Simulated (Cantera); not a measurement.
A Cantera script and what it prints.

```python
import numpy as np
import cantera as ct

gas_names = """
    N2 CL2
""".split()
cond_names = """
    Li(L) LiCL(s) Li3N(s)
""".split()


def load(file, names, dense=False):
    # The tables refer to 1 bar. Condensed volumes are neglected.
    table = {s.name: s for s in ct.Species.list_from_file(file)}
    out = []
    for n in names:
        d = dict(table[n].input_data)
        d["thermo"] = dict(d["thermo"], **{"reference-pressure": 1e5})
        if dense:
            d["equation-of-state"] = {"model": "constant-volume", "density": "1e6 g/cm^3"}
        out.append(ct.Species.from_dict(d))
    return out


species = {s.name: s for s in load("nasa_gas.yaml", gas_names) + load("nasa_condensed.yaml", cond_names)}
T = 875
g = {n: (s.thermo.h(T) - T * s.thermo.s(T)) / (ct.gas_constant * T * np.log(10)) for n, s in species.items()}
valid = cond_names  # the entries whose range holds T


def stable(la, lb):
    # potentials (over RT ln 10) of the two non-metals from log10 p(N2) and log10 p(CL2) in bar
    mu = {}
    mu["N"] = (g["N2"] + la) / 2
    mu["Cl"] = (g["CL2"] + lb) / 2
    cost = {}
    for n in valid:
        c = species[n].composition
        cost[n] = (g[n] - sum(c.get(e, 0) * m for e, m in mu.items())) / c["Li"]
    return min(cost, key=cost.get)


results = []
for lb in [0, -5, -10, -15, -20, -25, -30, -35, -40, -45]:
    row = [stable(la, lb) for la in [-25, -23.9, -22.7, -21.6, -20.5, -19.3, -18.2, -17.1, -16, -14.8, -13.7, -12.6, -11.4, -10.3, -9.2, -8, -6.9, -5.8, -4.7, -3.5, -2.4, -1.3, -0.1, 1]]
    results.append(row)
    print(f"{lb:6.1f}  " + " ".join(f"{valid.index(n):x}" for n in row))
print("key: " + ", ".join(f"{i:x} {n}" for i, n in enumerate(valid)))
```

Result:

```
   0.0  1 1 1 1 1 1 1 1 1 1 1 1 1 1 1 1 1 1 1 1 1 1 1 1
  -5.0  1 1 1 1 1 1 1 1 1 1 1 1 1 1 1 1 1 1 1 1 1 1 1 1
 -10.0  1 1 1 1 1 1 1 1 1 1 1 1 1 1 1 1 1 1 1 1 1 1 1 1
 -15.0  1 1 1 1 1 1 1 1 1 1 1 1 1 1 1 1 1 1 1 1 1 1 1 1
 -20.0  1 1 1 1 1 1 1 1 1 1 1 1 1 1 1 1 1 1 1 1 1 1 1 1
 -25.0  1 1 1 1 1 1 1 1 1 1 1 1 1 1 1 1 1 1 1 1 1 1 1 1
 -30.0  1 1 1 1 1 1 1 1 1 1 1 1 1 1 1 1 1 1 1 1 1 1 1 1
 -35.0  1 1 1 1 1 1 1 1 1 1 1 1 1 1 1 1 1 1 1 1 1 1 1 1
 -40.0  1 1 1 1 1 1 1 1 1 1 1 1 1 1 1 1 1 1 2 2 2 2 2 2
 -45.0  0 0 0 0 0 0 0 0 0 0 0 0 0 0 0 0 0 0 2 2 2 2 2 2
key: 0 Li(L), 1 LiCL(s), 2 Li3N(s)
```

Source: NASA polynomial tables (part measured, part estimated), evaluated in Cantera.
